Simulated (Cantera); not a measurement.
Source: NASA polynomial tables (part measured, part estimated), evaluated in Cantera. Values are per mole of reaction as written; species without (g) are pure solids or liquids, kept so even where they would boil at 1 bar. TiO: taken at fixed stoichiometry.

Task: Between 300 and 2698 K, where is each reaction favourable under standard conditions?
- 4 TiO + CO₂(g) ⇌ C + 2 Ti₂O₃

Result: 
- 4 TiO + CO₂(g) ⇌ C + 2 Ti₂O₃: ΔG° is -420 kJ at 300 K and -31 kJ at 2698 K; it stays negative (K > 1). ΔH° is -428 kJ and ΔS° -147 J/K at 2698 K.
